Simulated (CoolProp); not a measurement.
A single-stage vapour-compression cycle with the fluid: evaporating at 280.15 K (dew point), condensing at 348.15 K (bubble point), superheat 5 K, subcooling 5 K, compressor efficiency 0.6, no pressure losses. The same conditions are run with several fluids, on thermodynamics alone (safety and materials aside).

Computed with CoolProp (reference Helmholtz-energy equation of state of each fluid (R1336mzz(E): Akasaka 2023; n-pentane: Thol 2019; R1234ze(E): Thol 2016; n-perfluorobutane: Gao 2022; propane: Lemmon 2009; n-butane: Bücker 2006)).

```json
[
 {"fluid": "R1336mzz(E)", "cooling COP": "1.59", "pressure ratio": "8.60", "discharge temperature (K)": "356.5", "refrigerating effect (kJ/kg)": "78.0", "volumetric capacity (kJ/m³)": "552"},
 {"fluid": "n-pentane", "cooling COP": "1.86", "pressure ratio": "9.72", "discharge temperature (K)": "362.7", "refrigerating effect (kJ/kg)": "238", "volumetric capacity (kJ/m³)": "245"},
 {"fluid": "R1234ze(E)", "cooling COP": "1.58", "pressure ratio": "6.47", "discharge temperature (K)": "368.5", "refrigerating effect (kJ/kg)": "93.1", "volumetric capacity (kJ/m³)": "1350"},
 {"fluid": "n-perfluorobutane", "cooling COP": "0.940", "pressure ratio": "7.18", "discharge temperature (K)": "348.1", "refrigerating effect (kJ/kg)": "24.7", "volumetric capacity (kJ/m³)": "379"},
 {"fluid": "propane", "cooling COP": "1.52", "pressure ratio": "4.88", "discharge temperature (K)": "377.4", "refrigerating effect (kJ/kg)": "191", "volumetric capacity (kJ/m³)": "2350"},
 {"fluid": "n-butane", "cooling COP": "1.78", "pressure ratio": "6.79", "discharge temperature (K)": "366.5", "refrigerating effect (kJ/kg)": "228", "volumetric capacity (kJ/m³)": "782"}
]
```

The compression ends wet for: n-perfluorobutane.
